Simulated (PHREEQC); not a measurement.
PHREEQC input (ion-association model, wateq4f.dat):

```
SOLUTION 1
  temp 20
  units mmol/kgw
  pH 7 charge
  S(6) 10
  Cu(2) 10
  B 8.5
  F 26.4
END
```

Output (species under 1e-08 mol/kgw left out):

```
Initial solution 1.

-----------------------------Solution composition------------------------------

	Elements           Molality       Moles

	B                 8.500e-03   8.500e-03
	Cu(2)             1.000e-02   1.000e-02
	F                 2.640e-02   2.640e-02
	S(6)              1.000e-02   1.000e-02

----------------------------Description of solution----------------------------

                                       pH  =   2.355      Charge balance
                                       pe  =   4.000
                        Activity of water  =   0.999
                 Ionic strength (mol/kgw)  =   3.369e-02
                       Mass of water (kg)  =   1.000e+00
                 Total alkalinity (eq/kg)  =  -2.640e-02
                       Temperature (°C)  =  20.00
                  Electrical balance (eq)  =   5.185e-13
 Percent error, 100*(Cat-|An|)/(Cat+|An|)  =   0.00
                               Iterations  =  12
                                  Total H  = 1.110313e+02
                                  Total O  = 5.555519e+01

----------------------------Distribution of species----------------------------

                                               Log       Log       Log    mole V
   Species          Molality    Activity  Molality  Activity     Gamma  cm³/mol

   H+              5.069e-03   4.412e-03    -2.295    -2.355    -0.060      0.00
   H2O             5.551e+01   9.994e-01     1.744    -0.000     0.000     18.05
B             8.500e-03
   BF4-            5.107e-03   4.241e-03    -2.292    -2.373    -0.081     (0)
   H3BO3           2.701e-03   2.722e-03    -2.569    -2.565     0.003     (0)
   BF3OH-          5.148e-04   4.275e-04    -3.288    -3.369    -0.081     (0)
   BF2(OH)2-       1.769e-04   1.469e-04    -3.752    -3.833    -0.081     (0)
   BF(OH)3-        6.778e-07   5.629e-07    -6.169    -6.250    -0.081     (0)
Cu(2)         1.000e-02
   Cu+2            7.491e-03   3.997e-03    -2.125    -2.398    -0.273     (0)
   CuSO4           2.464e-03   2.483e-03    -2.608    -2.605     0.003     (0)
   CuF+            4.503e-05   3.803e-05    -4.347    -4.420    -0.073     (0)
   CuOH+           1.076e-08   9.053e-09    -7.968    -8.043    -0.075     (0)
F             2.640e-02
   BF4-            5.107e-03   4.241e-03    -2.292    -2.373    -0.081     (0)
   HF              3.291e-03   3.317e-03    -2.483    -2.479     0.003     (0)
   F-              6.537e-04   5.479e-04    -3.185    -3.261    -0.077     (0)
   BF3OH-          5.148e-04   4.275e-04    -3.288    -3.369    -0.081     (0)
   BF2(OH)2-       1.769e-04   1.469e-04    -3.752    -3.833    -0.081     (0)
   CuF+            4.503e-05   3.803e-05    -4.347    -4.420    -0.073     (0)
   H2F2            3.399e-05   3.425e-05    -4.469    -4.465     0.003     (0)
   HF2-            7.977e-06   6.686e-06    -5.098    -5.175    -0.077     (0)
   BF(OH)3-        6.778e-07   5.629e-07    -6.169    -6.250    -0.081     (0)
S(6)          1.000e-02
   SO4-2           6.099e-03   3.151e-03    -2.215    -2.502    -0.287     (0)
   CuSO4           2.464e-03   2.483e-03    -2.608    -2.605     0.003     (0)
   HSO4-           1.437e-03   1.215e-03    -2.842    -2.915    -0.073     (0)

------------------------------Saturation indices-------------------------------

  Phase               SI** log IAP   log K(293 K,   1 atm)

  Antlerite        -8.57     -0.28    8.29  Cu3(OH)4SO4
  Brochantite     -13.30      2.04   15.34  Cu4(OH)6SO4
  Chalcanthite     -2.24     -4.90   -2.66  CuSO4:5H2O
  Cu(OH)2          -6.52      2.31    8.83  Cu(OH)2
  CuF2             -8.47     -8.92   -0.45  CuF2
  CuF2:2H2O        -4.42     -8.92   -4.50  CuF2:2H2O
  CuOCuSO4        -14.56     -2.59   11.97  CuO:CuSO4
  CuSO4            -8.14     -4.90    3.24  CuSO4
  H2(g)           -12.71    -15.84   -3.13  H2
  H2O(g)           -1.64     -0.00    1.64  H2O
  Langite         -15.25      2.04   17.29  Cu4(OH)6SO4:H2O
  O2(g)           -59.49    -62.34   -2.85  O2
  Tenorite         -5.50      2.31    7.81  CuO

**For a gas, SI = log10(fugacity). Fugacity = pressure * phi / 1 atm.
  For ideal gases, phi = 1.
```

No solid was allowed to form. Real BF4- forms and hydrolyses slowly; the run takes it at equilibrium. Rows of some solids may be left out of the saturation table. The pe isn't typed and stays at its default of 4, so the indices of metals, sulfur and redox gases mean little.
